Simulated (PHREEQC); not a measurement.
A made-up water analysis in mg/kgw, 81 °C, pH 6.8, pe 12.6:

```
constituent               mg/kgw
-----------------------  -------
Na                          1.01
K                           3.69
Ca                          1.22
Mg                          1.13
Cl                          5.93
S(6) as SO4                 1.74
Alkalinity as HCO3          5.13
Ba                        0.0753
Si as SiO2                0.0634
O(0) (dissolved oxygen)  0.00669
```

Valence states are taken as typed.

The numbers come from PHREEQC with the ion-association model, phreeqc.dat.

| quantity | before | after |
|---|---|---|
| HCO3- (mol/kgw) | 8.22e-5 | 6.50e-5 |
| CO2 (mol/kgw) | 2.79e-5 | 2.21e-6 |
| CaSO4 (mol/kgw) | 1.10e-7 | 1.09e-7 |
| MgOH+ (mol/kgw) | 6.88e-8 | 6.79e-7 |
| MgHCO3+ (mol/kgw) | 6.60e-8 | 5.15e-8 |
| CaHCO3+ (mol/kgw) | 4.27e-8 | 3.37e-8 |
| SI of Barite (BaSO4) | -1.61 | -1.61 |
| SI of Quartz (SiO2) | -2.69 | -2.71 |

**Question.** What was changed between the two runs?
A. pH from 6.8 to 7.1 at the same alkalinity
B. pH from 6.8 to 7.8 at the same alkalinity
C. Na from 1.01 to 2.02 mg/kgw

**Answer.** B, pH from 6.8 to 7.8 at the same alkalinity

Precipitation was switched off in this run. Constants without temperature data keep their 25 °C values here.
